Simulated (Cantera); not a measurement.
What does this Cantera script print?

```python
import numpy as np
import cantera as ct

gas_names = """
    Br Br2 H HBr H2 N NH NH2 NH3 N2 N2H2 N2H4 Si SiBr SiBr2 SiBr3 SiBr4 SiH SiHBr3 SiH2 SiH2Br2 SiH3
    SiH3Br SiH4 SiN Si2 Si2N Si3
""".split()
cond_names = """
    Br2(cr) Br2(L) Si(cr) Si(L) Si3N4(a)
""".split()


# ... load() reads the species with a 1 bar reference pressure and builds the phases ...
atoms = {
    'Si': {'Si': 1},
    'HBr': {'H': 1, 'Br': 1},
    'N2': {'N': 2},
}
top_T = {'Si3N4(a)': 2400}  # K; cautious upper limits of use, not melting points


# ... equilibrate(T, P, feed) seeds the gas with the atoms and calls Mixture.equilibrate('TP', solver="vcs", rtol=1e-11, max_steps=5000) ...
results = []
feed = {'Si': 1, 'HBr': 6.7, 'N2': 0.55}  # mol
P = 7200  # Pa
for T in [923, 973, 1023, 1073, 1123, 1173, 1223, 1273, 1323, 1373, 1423, 1473, 1523, 1573]:
    mix = equilibrate(T, P, feed)
    results.append((T, P, feed, dict(zip(mix.species_names, mix.species_moles))))

top = {s: max(r[3][s] / sum(r[3][g] for g in gas_names) for r in results) for s in gas_names}
cols = sorted((s for s in top if top[s] > 0.001), key=lambda s: -top[s])[:7]
seen = [c for c in cond_names if any(r[3].get(c, 0) > 1e-12 for r in results)]
print("log10 of partial pressures in bar; condensed amounts in mol")
print(f"{'T/K':>10s}" + "".join(f"{s[:9]:>10s}" for s in cols + seen))
for T, P, feed, n in results:
    ng = sum(n[g] for g in gas_names)
    print(f"{T:10.4g}" + "".join(f"{np.log10(max(n[s] / ng * P / 1e5, 1e-99)):10.3f}" for s in cols)
          + "".join(f"{n.get(c, 0):10.4g}" for c in seen))
```

Output:

```
log10 of partial pressures in bar; condensed amounts in mol
       T/K       HBr        H2     SiBr4     SiBr2        N2        Br     SiBr3  Si3N4(a)
       923    -1.387    -1.754    -2.055    -7.794    -2.342    -6.586    -6.260   0.07529
       973    -1.384    -1.758    -2.059    -6.995    -2.347    -6.140    -5.769   0.07738
      1023    -1.382    -1.761    -2.063    -6.275    -2.351    -5.737    -5.327   0.07913
      1073    -1.379    -1.764    -2.066    -5.624    -2.354    -5.371    -4.927   0.08058
      1123    -1.378    -1.767    -2.070    -5.033    -2.357    -5.038    -4.564   0.08167
      1173    -1.376    -1.769    -2.075    -4.494    -2.359    -4.733    -4.233   0.08222
      1223    -1.376    -1.772    -2.082    -4.002    -2.358    -4.453    -3.933   0.08173
      1273    -1.376    -1.774    -2.094    -3.555    -2.353    -4.195    -3.661   0.07906
      1323    -1.379    -1.778    -2.117    -3.151    -2.341    -3.958    -3.421   0.07195
      1373    -1.385    -1.782    -2.161    -2.793    -2.314    -3.741    -3.219   0.05645
      1423    -1.397    -1.788    -2.241    -2.488    -2.269    -3.546    -3.063   0.02717
      1473    -1.403    -1.807    -2.370    -2.286    -2.235    -3.349    -2.987         0
      1523    -1.387    -1.848    -2.530    -2.200    -2.244    -3.135    -2.986         0
      1573    -1.378    -1.880    -2.715    -2.140    -2.251    -2.941    -3.014         0
```

These are equilibrium values from Cantera (NASA tables, ideal gas, pure condensed phases), not measurements of a reactor. N2 is the only nitrogen source here; it is nearly inert below about 1500 K, so the nitride shown seldom forms there in practice. The tables' values for SiBr3 are old estimates; treat these amounts as uncertain.
